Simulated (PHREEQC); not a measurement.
Solution (20 °C): 0.0021 mol/kgw NaAlO2 and 0.005 mol/kgw MgSO4. Closed to the air; pH follows from the charge balance.

Model: ion-association model, phreeqc.dat, run in PHREEQC.

Task: Give the saturation index SI = log(IAP/K) of Gibbsite (Al(OH)3), Al(OH)3(a) (Al(OH)3), before anything precipitates. Which could form?

Result: Gibbsite +3.61; Al(OH)3(a) +0.88. Supersaturated: Gibbsite, Al(OH)3(a). (pH 8.45.)

A positive SI says that a solid can form, not how fast.
